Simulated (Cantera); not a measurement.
Input: 1 mol Ti(NMe2)4, 0.12 mol NH3, 23 mol N2, held at 1600 K and 0.510 bar.

Method: chemical equilibrium by Gibbs-energy minimisation in Cantera with the NASA 1993 tables (ideal gas, pure condensed phases). Candidate condensed phases: C, C6H6, C7H8, C8H18, Ti, TiC, TiN; 93 gas species. The feed counts by its element totals alone. TiN: taken at fixed stoichiometry. The numbers say what is thermodynamically allowed, not how fast it happens.

Base state: N2 0.668, H2 0.331, HCN 0.000962, CH4 9.11e-5, H 4.38e-5, HNC 2.20e-5 (mole fractions); condensed: C(graphite) + TiN(s).

### Question
What changes in the equilibrium state with this change: temperature from 1600 K to 1998.15 K?

### Answer
| species | before | after |
|---|---|---|
| N2 | 0.668 | 0.669 |
| H2 | 0.331 | 0.322 |
| HCN | 0.000962 | 0.00680 |
| H | 4.38e-5 | 0.00128 |
| C2H2 (acetylene) | 9.10e-6 | 0.000245 |
| HNC | 2.20e-5 | 0.000385 |
| CH4 | 9.11e-5 | 2.26e-5 |
| C(graphite), mol | 7.96 | 6.71 |
| TiN(s), mol | 1.00 | 0 |
| TiC(s), mol | 0 | 1.00 |
TiC: taken at fixed stoichiometry.
